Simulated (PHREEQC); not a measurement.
Part of a PHREEQC output (ion-association model, phreeqc.dat) (species under 1e-09 mol/kgw left out):

```
Initial solution 1.

-----------------------------Solution composition------------------------------

	Elements           Molality       Moles

	Cl                1.600e-04   1.600e-04
	Cu(2)             1.500e-01   1.500e-01
	N(5)              3.002e-01   3.002e-01
	Na                1.600e-04   1.600e-04

----------------------------Description of solution----------------------------

                                       pH  =   3.827      Charge balance
                                       pe  =   4.000
    Specific Conductance (µS/cm,  25°C)  = 24084
                        Density (g/cm³)  =   1.01980
                               Volume (L)  =   1.00819
                        Activity of water  =   0.992
                 Ionic strength (mol/kgw)  =   4.503e-01
                       Mass of water (kg)  =   1.000e+00
                 Total alkalinity (eq/kg)  =  -1.700e-04
                       Temperature (°C)  =  25.00
                  Electrical balance (eq)  =   5.299e-11
 Percent error, 100*(Cat-|An|)/(Cat+|An|)  =   0.00
                               Iterations  =   8
                                  Total H  = 1.110127e+02
                                  Total O  = 5.640675e+01

----------------------------Distribution of species----------------------------

                                               Log       Log       Log    mole V
   Species          Molality    Activity  Molality  Activity     Gamma  cm³/mol

   H+              1.942e-04   1.491e-04    -3.712    -3.827    -0.115      0.00
   H2O             5.551e+01   9.923e-01     1.744    -0.003     0.000     18.07
Cl            1.600e-04
   Cl-             1.450e-04   9.523e-05    -3.839    -4.021    -0.182     18.66
   CuCl+           1.504e-05   9.893e-06    -4.823    -5.005    -0.182      1.55
Cu(2)         1.500e-01
   Cu+2            1.500e-01   3.860e-02    -0.824    -1.413    -0.589    -25.48
   CuCl+           1.504e-05   9.893e-06    -4.823    -5.005    -0.182      1.55
   Cu2(OH)2+2      1.010e-05   2.888e-06    -4.996    -5.539    -0.544     (0)
   CuOH+           3.905e-06   2.569e-06    -5.408    -5.590    -0.182     (0)
   Cu(OH)2         3.220e-08   3.572e-08    -7.492    -7.447     0.045     (0)
N(5)          3.002e-01
   NO3-            3.002e-01   1.868e-01    -0.523    -0.729    -0.206     30.13
Na            1.600e-04
   Na+             1.600e-04   1.150e-04    -3.796    -3.939    -0.143     -0.67

------------------------------Saturation indices-------------------------------

  Phase               SI** log IAP   log K(298 K,   1 atm)

  H2(g)           -15.70    -18.80   -3.10  H2
  H2O(g)           -1.51     -0.00    1.50  H2O
  Halite           -9.53     -7.96    1.57  NaCl
  O2(g)           -51.89    -54.78   -2.89  O2

**For a gas, SI = log10(fugacity). Fugacity = pressure * phi / 1 atm.
  For ideal gases, phi = 1.
```

Question: What share of the Cl does its main species hold, and what mean charge does dissolved Cl carry?

Answer: Cl- holds 91 % of the Cl; over all its species the charge per Cl is -0.81.

Precipitation was switched off in this run. Rows of some solids may be left out of the saturation table. The pe isn't typed and stays at its default of 4, so the indices of metals, sulfur and redox gases mean little.
